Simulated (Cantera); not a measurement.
**Equilibrium for carbon deposition, reforming and gasification: C₂H₂ + O₂ + N₂**

Feed: 1 mol C₂H₂, 0.068 mol O₂, 8.4 mol N₂, at 0.0250 bar.

Cantera equilibrium calculation (NASA polynomials, part measured and part estimated; ideal gas, pure solids and liquids). Candidate condensed phases: C, C₆H₆, C₇H₈, C₈H₁₈, H₂O; 136 gas species. The numbers say what is thermodynamically allowed, not how fast it happens.

From 950 K to 2600 K the condensed part is C(graphite). The main C-bearing gas is CO at 950 K and HCN at 2600 K.

```tsv
T (K)	x N₂	x H₂	x H	x HCN	x CO	n C(graphite)
950	0.881	0.105	1.14e-9	6.78e-7	0.0142	1.86
1100	0.881	0.105	5.29e-8	6.75e-6	0.0143	1.86
1250	0.881	0.105	9.90e-7	3.85e-5	0.0143	1.86
1400	0.881	0.105	9.96e-6	0.000151	0.0143	1.86
1550	0.881	0.105	6.44e-5	0.000451	0.0143	1.86
1700	0.880	0.104	0.000301	0.00111	0.0143	1.85
1850	0.879	0.103	0.00109	0.00234	0.0143	1.84
2000	0.877	0.101	0.00326	0.00438	0.0142	1.82
2150	0.873	0.0961	0.00827	0.00740	0.0142	1.78
2300	0.867	0.0882	0.0182	0.0114	0.0141	1.74
2450	0.856	0.0760	0.0350	0.0159	0.0140	1.67
2600	0.842	0.0596	0.0593	0.0202	0.0138	1.60
```
x: gas mole fraction; n: condensed amount in mol.
